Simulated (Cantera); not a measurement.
Cantera with NASA thermochemical tables; ideal gases at 1 bar, condensed phases pure. Values are per mole of reaction as written; species without (g) are pure solids or liquids, kept so even where they would boil at 1 bar. TiO: taken at fixed stoichiometry.

Ti2O3 = 2 TiO + O(g), with ΔH° = 684.7 kJ and ΔS° = 153.1 J/K at 300 K.

Question: How far is the shortcut ΔG° ≈ ΔH°(300 K) − T·ΔS°(300 K) from the full temperature-dependent value at 898, 998, 1098, 1198, 1298 K?

Answer: 
| T (K) | shortcut (kJ) | full (kJ) | difference (kJ) | difference in log10 K |
|---|---|---|---|---|
| 898 | 547.2 | 551.0 | -3.8 | 0.22 |
| 998 | 531.8 | 537.0 | -5.1 | 0.27 |
| 1098 | 516.5 | 523.0 | -6.5 | 0.31 |
| 1198 | 501.2 | 509.1 | -7.9 | 0.34 |
| 1298 | 485.9 | 495.0 | -9.1 | 0.37 |
The shortcut ignores the heat-capacity change of the reaction.
